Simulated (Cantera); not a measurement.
Mixture: C2H4 : O2 : N2 = 1 : 6.38 : 24 (molar parts), at 5.00 bar, adiabatic and at constant pressure. Ignition delay is the time to a rise of 400 K.

Cantera simulation using GRI-Mech 3.0 (53 species, 325 reactions); the numbers are that mechanism's predictions, not measurements. GRI-Mech 3.0 was tuned for natural gas; its chemistry of ethylene as a main component is partial and can be far from experiment.

Question: Predict: delay at 1198 K; delay at 1248 K; delay at 1298 K; delay at 1348 K; delay at 1398 K; delay at 1448 K; apparent activation energy between 1348 and 1448 K.

Answer: 
| Quantity | Value |
|---|---|
| delay at 1198 K | 0.721 ms |
| delay at 1248 K | 0.218 ms |
| delay at 1298 K | 75.7 µs |
| delay at 1348 K | 36.6 µs |
| delay at 1398 K | 22.4 µs |
| delay at 1448 K | 15.5 µs |
| apparent activation energy between 1348 and 1448 K | 140 kJ/mol |
